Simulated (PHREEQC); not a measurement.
Part of a PHREEQC output (ion-association model, phreeqc.dat) (species under 1e-09 mol/kgw left out):

```
Initial solution 1.

-----------------------------Solution composition------------------------------

	Elements           Molality       Moles

	B                 2.700e-03   2.700e-03
	Cl                1.580e-02   1.580e-02
	Cu(2)             7.900e-03   7.900e-03
	N(5)              6.700e-03   6.700e-03

----------------------------Description of solution----------------------------

                                       pH  =   2.232      Charge balance
                                       pe  =   4.000
    Specific Conductance (µS/cm,  25°C)  = 4261
                        Density (g/cm³)  =   0.99830
                               Volume (L)  =   1.00335
                        Activity of water  =   0.999
                 Ionic strength (mol/kgw)  =   3.004e-02
                       Mass of water (kg)  =   1.000e+00
                 Total alkalinity (eq/kg)  =  -6.700e-03
                       Temperature (°C)  =  25.00
                  Electrical balance (eq)  =   2.108e-10
 Percent error, 100*(Cat-|An|)/(Cat+|An|)  =   0.00
                               Iterations  =   8
                                  Total H  = 1.110272e+02
                                  Total O  = 5.553442e+01

----------------------------Distribution of species----------------------------

                                               Log       Log       Log    mole V
   Species          Molality    Activity  Molality  Activity     Gamma  cm³/mol

   H+              6.700e-03   5.856e-03    -2.174    -2.232    -0.058      0.00
   H2O             5.551e+01   9.993e-01     1.744    -0.000     0.000     18.07
B             2.700e-03
   H3BO3           2.700e-03   2.719e-03    -2.569    -2.566     0.003     39.23
Cl            1.580e-02
   Cl-             1.562e-02   1.321e-02    -1.806    -1.879    -0.073     18.21
   CuCl+           1.767e-04   1.497e-04    -3.753    -3.825    -0.072      0.77
   CuCl2           1.055e-06   1.062e-06    -5.977    -5.974     0.003     31.02
Cu(2)         7.900e-03
   Cu+2            7.722e-03   4.209e-03    -2.112    -2.376    -0.264    -26.22
   CuCl+           1.767e-04   1.497e-04    -3.753    -3.825    -0.072      0.77
   CuCl2           1.055e-06   1.062e-06    -5.977    -5.974     0.003     31.02
   CuOH+           8.477e-09   7.182e-09    -8.072    -8.144    -0.072     (0)
N(5)          6.700e-03
   NO3-            6.700e-03   5.631e-03    -2.174    -2.249    -0.076     29.63

------------------------------Saturation indices-------------------------------

  Phase               SI** log IAP   log K(298 K,   1 atm)

  H2(g)           -12.51    -15.61   -3.10  H2
  H2O(g)           -1.50     -0.00    1.50  H2O
  O2(g)           -58.26    -61.15   -2.89  O2

**For a gas, SI = log10(fugacity). Fugacity = pressure * phi / 1 atm.
  For ideal gases, phi = 1.
```

Q: What share of the Cl does its main species hold, and what mean charge does dissolved Cl carry?

A: Cl- holds 99 % of the Cl; over all its species the charge per Cl is -0.98.

This is a speciation only: nothing precipitates in the calculation. Rows of some solids may be left out of the saturation table. The pe isn't typed and stays at its default of 4, so the indices of metals, sulfur and redox gases mean little.
